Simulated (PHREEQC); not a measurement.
PHREEQC input (ion-association model, phreeqc.dat):

```
SOLUTION 1
  temp 20
  pressure 50
  units mol/kgw
  pH 7 charge
  F 0.010756
  K 0.00012
  Si 0.000106
  N(-3) 0.000212
  P 0.12
END
```

Output (species under 1e-12 mol/kgw left out):

```
Initial solution 1.

-----------------------------Solution composition------------------------------

	Elements           Molality       Moles

	F                 1.076e-02   1.076e-02
	K                 1.200e-04   1.200e-04
	N(-3)             2.120e-04   2.120e-04
	P                 1.200e-01   1.200e-01
	Si                1.060e-04   1.060e-04

----------------------------Description of solution----------------------------

                                       pH  =   1.580      Charge balance
                                       pe  =   4.000
    Specific Conductance (µS/cm,  20°C)  = 9155
                        Density (g/cm³)  =   1.00704
                               Volume (L)  =   1.00491
                        Activity of water  =   0.997
                 Ionic strength (mol/kgw)  =   3.053e-02
                       Mass of water (kg)  =   1.000e+00
                 Total alkalinity (eq/kg)  =  -1.304e-01
                       Temperature (°C)  =  20.00
                           Pressure (atm)  = 50.00
                  Electrical balance (eq)  =  -3.038e-13
 Percent error, 100*(Cat-|An|)/(Cat+|An|)  =  -0.00
                               Iterations  =  14
                                  Total H  = 1.113833e+02
                                  Total O  = 5.598622e+01

----------------------------Distribution of species----------------------------

                                               Log       Log       Log    mole V
   Species          Molality    Activity  Molality  Activity     Gamma  cm³/mol

   H+              3.009e-02   2.632e-02    -1.522    -1.580    -0.058      0.00
   H2O             5.551e+01   9.973e-01     1.744    -0.001     0.000     18.01
F             1.076e-02
   HF              9.766e-03   9.835e-03    -2.010    -2.007     0.003     12.37
   F-              3.315e-04   2.799e-04    -3.479    -3.553    -0.073     -1.12
   SiF6-2          1.059e-04   5.632e-05    -3.975    -4.249    -0.274     42.57
   HF2-            1.166e-05   9.912e-06    -4.933    -5.004    -0.070     21.96
K             1.200e-04
   K+              1.200e-04   1.014e-04    -3.921    -3.994    -0.073      9.12
   KHPO4-          1.365e-11   1.169e-11   -10.865   -10.932    -0.067     38.57
N(-3)         2.120e-04
   NH4+            2.120e-04   1.775e-04    -3.674    -3.751    -0.077     18.00
   NH3             2.630e-12   2.649e-12   -11.580   -11.577     0.003     24.28
P             1.200e-01
   H3PO4           9.013e-02   9.077e-02    -1.045    -1.042     0.003     46.90
   H2PO4-          2.987e-02   2.558e-02    -1.525    -1.592    -0.067     33.42
   HPO4-2          1.162e-07   6.182e-08    -6.935    -7.209    -0.274      7.55
   KHPO4-          1.365e-11   1.169e-11   -10.865   -10.932    -0.067     38.57
Si            1.060e-04
   SiF6-2          1.059e-04   5.632e-05    -3.975    -4.249    -0.274     42.57
   H4SiO4          1.140e-07   1.148e-07    -6.943    -6.940     0.003     52.61

------------------------------Saturation indices-------------------------------

  Phase               SI** log IAP   log K(293 K,  50 atm)

  Chalcedony       -3.33     -6.94   -3.60  SiO2
  H2(g)           -11.20    -14.31   -3.11  H2
  H2O(g)           -1.62     -0.00    1.62  H2O
  NH3(g)          -13.46    -11.58    1.88  NH3
  O2(g)           -62.56    -65.44   -2.88  O2
  Quartz           -2.89     -6.94   -4.05  SiO2
  SiO2(a)          -4.17     -6.94   -2.77  SiO2

**For a gas, SI = log10(fugacity). Fugacity = pressure * phi / 1 atm.
  For ideal gases, phi = 1.
```

Precipitation was switched off in this run. Under pressure, the constants of complexes without a molar volume in the database are unreliable. SiF6-2 is the database's only silicon fluoride. Rows of some solids may be left out of the saturation table. The pe isn't typed and stays at its default of 4, so the indices of metals, sulfur and redox gases mean little. Solids without a molar volume get a wrong pressure term in the table.
